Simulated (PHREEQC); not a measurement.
Part of a PHREEQC output (ion-association model, phreeqc.dat) (species under 1e-09 mol/kgw left out):

```
Initial solution 1.

-----------------------------Solution composition------------------------------

	Elements           Molality       Moles

	Br                1.800e-03   1.800e-03
	Mn(2)             2.700e-03   2.700e-03
	S(6)              2.820e-03   2.820e-03
	Zn                1.200e-04   1.200e-04

----------------------------Description of solution----------------------------

                                       pH  =   2.886      Charge balance
                                       pe  =   4.000
    Specific Conductance (µS/cm,  56°C)  = 1922
                        Density (g/cm³)  =   0.98571
                               Volume (L)  =   1.01508
                        Activity of water  =   1.000
                 Ionic strength (mol/kgw)  =   1.012e-02
                       Mass of water (kg)  =   1.000e+00
                 Total alkalinity (eq/kg)  =  -1.800e-03
                       Temperature (°C)  =  56.00
                  Electrical balance (eq)  =  -2.098e-14
 Percent error, 100*(Cat-|An|)/(Cat+|An|)  =  -0.00
                               Iterations  =   6
                                  Total H  = 1.110142e+02
                                  Total O  = 5.551750e+01

----------------------------Distribution of species----------------------------

                                               Log       Log       Log    mole V
   Species          Molality    Activity  Molality  Activity     Gamma  cm³/mol

   H+              1.432e-03   1.300e-03    -2.844    -2.886    -0.042      0.00
   H2O             5.551e+01   9.999e-01     1.744    -0.000     0.000     18.29
Br            1.800e-03
   Br-             1.800e-03   1.606e-03    -2.745    -2.794    -0.049     25.18
   ZnBr+           2.980e-08   2.670e-08    -7.526    -7.574    -0.048     (0)
Mn(2)         2.700e-03
   Mn+2            2.167e-03   1.427e-03    -2.664    -2.845    -0.181    -19.96
   MnSO4           5.333e-04   5.345e-04    -3.273    -3.272     0.001     13.05
S(6)          2.820e-03
   SO4-2           1.895e-03   1.232e-03    -2.722    -2.909    -0.187     16.41
   MnSO4           5.333e-04   5.345e-04    -3.273    -3.272     0.001     13.05
   HSO4-           3.684e-04   3.300e-04    -3.434    -3.482    -0.048     41.43
   ZnSO4           2.261e-05   2.266e-05    -4.646    -4.645     0.001     18.28
   Zn(SO4)2-2      2.841e-07   1.829e-07    -6.547    -6.738    -0.191      5.29
Zn            1.200e-04
   Zn+2            9.708e-05   6.319e-05    -4.013    -4.199    -0.186    -26.96
   ZnSO4           2.261e-05   2.266e-05    -4.646    -4.645     0.001     18.28
   Zn(SO4)2-2      2.841e-07   1.829e-07    -6.547    -6.738    -0.191      5.29
   ZnBr+           2.980e-08   2.670e-08    -7.526    -7.574    -0.048     (0)

------------------------------Saturation indices-------------------------------

  Phase               SI** log IAP   log K(329 K,   1 atm)

  H2(g)           -13.90    -17.04   -3.14  H2
  H2O(g)           -0.79     -0.00    0.79  H2O
  Hausmannite     -31.53     22.55   54.08  Mn3O4
  Manganite       -15.53      9.81   25.34  MnOOH
  O2(g)           -46.18    -49.23   -3.05  O2
  Pyrochroite     -12.27      2.93   15.20  Mn(OH)2
  Pyrolusite      -20.19     16.70   36.89  MnO2:H2O
  Zn(OH)2(e)       -9.93      1.57   11.50  Zn(OH)2

**For a gas, SI = log10(fugacity). Fugacity = pressure * phi / 1 atm.
  For ideal gases, phi = 1.
```

Task: What share of the Zn does its main species hold, and what mean charge does dissolved Zn carry?

Result: Zn+2 holds 81 % of the Zn; over all its species the charge per Zn is 1.61.

No solid was allowed to form. At this temperature some constants are extrapolated from 25 °C, and those without enthalpy data are left unchanged. Rows of some solids may be left out of the saturation table. The pe isn't typed and stays at its default of 4, so the indices of metals, sulfur and redox gases mean little. Solids whose constants lack an enthalpy keep their 25 °C log K in the table.
